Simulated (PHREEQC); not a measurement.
0.2 mol of Chalcedony (SiO2) is brought to equilibrium with 1 kg of water, at several temperatures. Oxygen alone is held at its pressure in air (log pO2 = -0.68). No CO2 enters from the air. Only these solids could form: Chalcedony.

The numbers come from PHREEQC with the ion-association model, wateq4f.dat.

```
T (°C)    pH  dissolved Si (mol/kgw)  H4SiO4 (mol/kgw)
------  ----  ----------------------  ----------------
0       7.04                0.000136          0.000135
10         …                0.000184          0.000184
20         …                0.000245          0.000245
30         …                0.000321          0.000320
40         …                0.000412          0.000412
50         …                0.000521          0.000521
60         …                0.000649          0.000649
70         …                0.000800          0.000799
80      6.04                0.000973          0.000972
90         …                 0.00117           0.00117
100     5.89                 0.00140           0.00139
```

What belongs in the gaps?


- 10, pH: 6.87
- 20, pH: 6.72
- 30, pH: 6.58
- 40, pH: 6.45
- 50, pH: 6.33
- 60, pH: 6.23
- 70, pH: 6.13
- 90, pH: 5.96

Away from 25 °C the constants follow the database's enthalpies or fits; those with neither stay at their 25 °C values.
